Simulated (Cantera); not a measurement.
Charge: 1 mol SiHCl3, a varied amount of C2H4, 470 mol H2, 0.18 mol C3H8, at 1.33 mbar.

Cantera equilibrium calculation (NASA polynomials, part measured and part estimated; ideal gas, pure solids and liquids). Candidate condensed phases: C, C6H6, C7H8, C8H18, Si, SiC; 109 gas species. Mutual solubility and eutectic melting of coexisting phases are not modelled. The tables' values for SiCl3 are old estimates. Equilibrium is a limit: real reactors are often held back by kinetics, nucleation or transport.

Problem. What condenses at these points (T in K, n(C2H4) in mol): (2348, 0.049); (1548, 0.23); (2148, 0.082); (1648, 0.049); (1748, 0.39); (1748, 0.017); (2048, 0.66)?

Solution. 
```tsv
T (K)	n(C2H4) in mol	condensed phases	Si condensed (%)
2348	0.049	gas only	0.0
1548	0.23	SiC	99.8
2148	0.082	gas only	0.0
1648	0.049	Si + SiC	83.0
1748	0.39	C + SiC	98.8
1748	0.017	SiC	57.1
2048	0.66	C	0.0
```
